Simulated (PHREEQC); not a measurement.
**Reverse-osmosis reject (model solution)**

Model water analysis in mg/kgw, 25 °C, pH 6.24, pe 2:

```csv
constituent,mg/kgw
Na,2040
K,706
Ca,403
Mg,27.4
Cl,4060
S(6) as SO4,868
Alkalinity as HCO3,40.8
Ba,2.75
```

Cl is adjusted to close the charge balance.
Valence states are taken as typed.

Equilibrium calculation in PHREEQC: ion-association model, phreeqc.dat.

No solid was allowed to form.

Problem. Predict the specific conductance, density.

Solution. specific conductance 13000 µS/cm; density 1.003 g/cm³.

Problem. In which forms is C present?

Solution. HCO3- 49 %, CO2 47 %, CaHCO3+ 1.9 %, NaHCO3 1.4 % of the C.

Examples of supersaturated solids here: Barite. Others may be too. Complexes and solids missing from the database can't appear.
